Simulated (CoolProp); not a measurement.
The fluid at 339.96 K and 1.25 MPa is compressed adiabatically to 3.03 MPa with isentropic efficiency 0.9. The same conditions are run with several fluids, on thermodynamics alone (safety and materials aside).

Computed with CoolProp (reference Helmholtz-energy equation of state of each fluid (CF4 (R14): Platzer 1990; R410A: Lemmon 2003; hydrogen sulfide: Lemmon 2006; CHF3 (R23): Penoncello 2003; normal hydrogen: Leachman 2009)). The equations of Platzer and Polt are older, rougher fits. Blends and air are pseudo-pure fits.

```json
[
 {"fluid": "CF4 (R14)", "work (kJ/kg)": "32.5", "final temperature (K)": "…", "final phase": "gas", "final density (kg/m³)": "85.9"},
 {"fluid": "R410A", "work (kJ/kg)": "35.6", "final temperature (K)": "391.3", "final phase": "gas", "final density (kg/m³)": "79.9"},
 {"fluid": "hydrogen sulfide", "work (kJ/kg)": "84.6", "final temperature (K)": "430.2", "final phase": "gas", "final density (kg/m³)": "31.2"},
 {"fluid": "CHF3 (R23)", "work (kJ/kg)": "39.5", "final temperature (K)": "395.8", "final phase": "gas", "final density (kg/m³)": "…"},
 {"fluid": "normal hydrogen", "work (kJ/kg)": "1580", "final temperature (K)": "448.5", "final phase": "…", "final density (kg/m³)": "1.62"}
]
```

**Question.** Some entries are withheld; supply them.

**Answer.** 
- CF4 (R14), final temperature (K): 386.0
- CHF3 (R23), final density (kg/m³): 70.3
- normal hydrogen, final phase: supercritical
